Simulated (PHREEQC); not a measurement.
Part of a PHREEQC output (ion-association model with the Debye-Hückel limiting law, wateq4f.dat) (species under 1e-09 mol/kgw left out):

```
Initial solution 1.

-----------------------------Solution composition------------------------------

	Elements           Molality       Moles

	Br                2.300e-01   2.300e-01
	Cl                1.540e-02   1.540e-02
	K                 2.300e-01   2.300e-01
	Pb                7.700e-03   7.700e-03

----------------------------Description of solution----------------------------

                                       pH  =   5.489      Charge balance
                                       pe  =   4.000
                        Activity of water  =   0.992
                 Ionic strength (mol/kgw)  =   2.440e-01
                       Mass of water (kg)  =   1.000e+00
                 Total alkalinity (eq/kg)  =   2.976e-14
                       Temperature (°C)  =  25.00
                  Electrical balance (eq)  =   6.360e-12
 Percent error, 100*(Cat-|An|)/(Cat+|An|)  =   0.00
                               Iterations  =   6
                                  Total H  = 1.110124e+02
                                  Total O  = 5.550622e+01

----------------------------Distribution of species----------------------------

                                               Log       Log       Log    mole V
   Species          Molality    Activity  Molality  Activity     Gamma  cm³/mol

   H+              5.787e-06   3.240e-06    -5.238    -5.489    -0.252      0.00
   OH-             5.474e-09   3.065e-09    -8.262    -8.514    -0.252     (0)
   H2O             5.551e+01   9.919e-01     1.744    -0.004     0.000     18.07
Br            2.300e-01
   Br-             2.256e-01   1.263e-01    -0.647    -0.899    -0.252     (0)
   PbBr+           4.168e-03   2.334e-03    -2.380    -2.632    -0.252     (0)
   PbBr2           1.378e-04   1.378e-04    -3.861    -3.861     0.000     (0)
Cl            1.540e-02
   Cl-             1.521e-02   8.514e-03    -1.818    -2.070    -0.252     (0)
   PbCl+           1.900e-04   1.064e-04    -3.721    -3.973    -0.252     (0)
   PbCl2           1.435e-06   1.435e-06    -5.843    -5.843     0.000     (0)
   PbCl3-          1.734e-08   9.707e-09    -7.761    -8.013    -0.252     (0)
K             2.300e-01
   K+              2.300e-01   1.288e-01    -0.638    -0.890    -0.252     (0)
Pb            7.700e-03
   PbBr+           4.168e-03   2.334e-03    -2.380    -2.632    -0.252     (0)
   Pb+2            3.194e-03   3.138e-04    -2.496    -3.503    -1.008     (0)
   PbCl+           1.900e-04   1.064e-04    -3.721    -3.973    -0.252     (0)
   PbBr2           1.378e-04   1.378e-04    -3.861    -3.861     0.000     (0)
   PbOH+           3.346e-06   1.873e-06    -5.475    -5.727    -0.252     (0)
   Pb2OH+3         2.435e-06   1.316e-08    -5.613    -7.881    -2.267     (0)
   PbCl2           1.435e-06   1.435e-06    -5.843    -5.843     0.000     (0)
   PbCl3-          1.734e-08   9.707e-09    -7.761    -8.013    -0.252     (0)

------------------------------Saturation indices-------------------------------

  Phase               SI** log IAP   log K(298 K,   1 atm)

  Cotunnite        -2.87     -7.64   -4.77  PbCl2
  H2(g)           -18.98    -22.13   -3.15  H2
  H2O(g)           -1.51     -0.00    1.51  H2O
  Litharge         -5.25      7.47   12.72  PbO
  Massicot         -5.44      7.47   12.91  PbO
  Minium          -32.30     41.39   73.69  Pb3O4
  O2(g)           -45.24    -48.13   -2.89  O2
  Pb(OH)2          -0.68      7.47    8.15  Pb(OH)2
  Pb2O(OH)2       -11.26     14.94   26.20  PbO:Pb(OH)2
  Pb2O3           -27.12     33.92   61.04  Pb2O3
  PbMetal         -15.77    -11.50    4.27  Pb
  PbO:0.3H2O       -5.51      7.47   12.98  PbO:0.33H2O
  Plattnerite     -22.85     26.45   49.30  PbO2

**For a gas, SI = log10(fugacity). Fugacity = pressure * phi / 1 atm.
  For ideal gases, phi = 1.
```

Q: What share of the Cl does its main species hold, and what mean charge does dissolved Cl carry?

A: Cl- holds 99 % of the Cl; over all its species the charge per Cl is -0.98.

This is a speciation only: nothing precipitates in the calculation. Rows of some solids may be left out of the saturation table. The pe isn't typed and stays at its default of 4, so the indices of metals, sulfur and redox gases mean little.
